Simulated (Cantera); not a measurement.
Input: 1 mol CHF3, 0.03 mol HCl, 0.25 mol CH4, held at 1225 K and 1000 Pa.

Equilibrium computed with Cantera from the NASA thermochemical tables; the gas is ideal and each condensed phase is pure. Candidate condensed phases: C, C6H6, C7H8, C8H18; 118 gas species. Gases not in the tables: C2F6 and larger saturated fluorocarbons. Kinetics and transport are ignored.

Base state: HF 0.878, CF4 0.109, HCl 0.0123, Cl 0.000599, Cl2 9.62e-5, CClF3 9.21e-5 (mole fractions); condensed: C(graphite).

**Question.** What changes in the equilibrium state with this change: temperature from 1225 K to 1750 K?

**Answer.** 
```csv
species,before,after
HF,0.878,0.879
CF4,0.109,0.103
Cl,0.000599,0.0116
HCl,0.0123,0.00128
F,1.21e-7,0.00133
CF2,9.08e-7,0.00333
CF3,3.15e-7,0.000241
Cl2,9.62e-5,2.20e-5
CClF3,9.21e-5,3.61e-5
"C(graphite), mol",1.00,1.00
```
